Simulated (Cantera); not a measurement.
An adiabatic, constant-volume homogeneous reactor starts with C₂H₄ : O₂ : N₂ = 1 : 1.3 : 4.9 (molar parts), equivalence ratio 2.3, at 1575 K and 7.20 atm. Integrator tolerance rtol = 1e-08.

Model: GRI-Mech 3.0 (53 species, 325 reactions), integrated in Cantera. GRI-Mech 3.0 was tuned for natural gas; its chemistry of ethylene as a main component is partial and can be far from experiment. Above 3000 K some thermodynamic fits are extrapolated.

Q: What does this change do: pressure from 7.20 atm to 0.898 atm?

A: 
```
quantity                                                            before                                    after
---------------------------------  ---------------------------------------  ---------------------------------------
time of steepest temperature rise                                  3.76 µs                                  22.5 µs
temperature at 9.00 s                                               3098 K                                   2953 K
equilibrium temperature                                             3098 K                                   2953 K
x(C₂H₄) at 9.00 s                    <1e-12 (gas-phase equilibrium <1e-12)    <1e-12 (gas-phase equilibrium <1e-12)
x(O₂) at 9.00 s                    2.52e-5 (gas-phase equilibrium 2.52e-5)  7.93e-5 (gas-phase equilibrium 7.93e-5)
x(H₂O₂) at 9.00 s                  2.29e-8 (gas-phase equilibrium 2.29e-8)  1.07e-8 (gas-phase equilibrium 1.07e-8)
x(H) at 9.00 s                       0.0199 (gas-phase equilibrium 0.0199)    0.0361 (gas-phase equilibrium 0.0361)
x(HCN) at 9.00 s                   6.70e-6 (gas-phase equilibrium 6.71e-6)  7.77e-7 (gas-phase equilibrium 7.77e-7)
x(CO₂) at 9.00 s                   0.00960 (gas-phase equilibrium 0.00960)  0.00980 (gas-phase equilibrium 0.00980)
x(H₂O) at 9.00 s                     0.0539 (gas-phase equilibrium 0.0539)    0.0508 (gas-phase equilibrium 0.0508)
```

Q: What does this change do: constant pressure in place of constant volume?

A: 
| quantity | before | after |
|---|---|---|
| time of steepest temperature rise | 3.76 µs | 3.62 µs |
| temperature at 9.00 s | 3098 K | 2767 K |
| equilibrium temperature | 3098 K | 2767 K |
| x(C₂H₄) at 9.00 s | <1e-12 (gas-phase equilibrium <1e-12) | <1e-12 (gas-phase equilibrium <1e-12) |
| x(O₂) at 9.00 s | 2.52e-5 (gas-phase equilibrium 2.52e-5) | 5.89e-6 (gas-phase equilibrium 5.89e-6) |
| x(H₂O₂) at 9.00 s | 2.29e-8 (gas-phase equilibrium 2.29e-8) | 4.29e-9 (gas-phase equilibrium 4.29e-9) |
| x(H) at 9.00 s | 0.0199 (gas-phase equilibrium 0.0199) | 0.0109 (gas-phase equilibrium 0.0109) |
| x(HCN) at 9.00 s | 6.70e-6 (gas-phase equilibrium 6.71e-6) | 2.80e-6 (gas-phase equilibrium 2.80e-6) |
| x(CO₂) at 9.00 s | 0.00960 (gas-phase equilibrium 0.00960) | 0.0105 (gas-phase equilibrium 0.0105) |
| x(H₂O) at 9.00 s | 0.0539 (gas-phase equilibrium 0.0539) | 0.0552 (gas-phase equilibrium 0.0552) |
